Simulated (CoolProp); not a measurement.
A single-stage vapour-compression cycle with the fluid: evaporating at 287.15 K (dew point), condensing at 333.15 K (bubble point), superheat 10 K, subcooling 2 K, compressor efficiency 0.6, no pressure losses. The same conditions are run with several fluids, on thermodynamics alone (safety and materials aside).

The numbers come from the reference Helmholtz-energy equation of state of each fluid (R404A: Lemmon 2003; R507A: Lemmon 2003; R124: de Vries 1995; 1-butene: Lemmon 2005; CF3OCH3 (HFE-143m): Akasaka 2012; propyne: Polt 1992) in CoolProp. The equations of Platzer and Polt are older, rougher fits. Blends and air are pseudo-pure fits.

Rank R404A, R507A, R124, 1-butene, CF3OCH3 (HFE-143m), propyne by cooling COP, highest first.

propyne (3.13), 1-butene (3.10), R124 (2.95), CF3OCH3 (HFE-143m) (2.85), R404A (2.33), R507A (2.31)

| fluid | pressure ratio | discharge temperature (K) | refrigerating effect (kJ/kg) | volumetric capacity (kJ/m³) |
|---|---|---|---|---|
| R404A | 3.15 | 359.1 | 90.8 | 3980 |
| R507A | 3.11 | 358.3 | 86.9 | 4020 |
| R124 | 3.71 | 355.0 | 109 | 1750 |
| 1-butene | 3.63 | 360.4 | 283 | 1440 |
| CF3OCH3 (HFE-143m) | 3.48 | 357.2 | 130 | 2430 |
| propyne | 3.44 | 381.3 | 389 | 2860 |
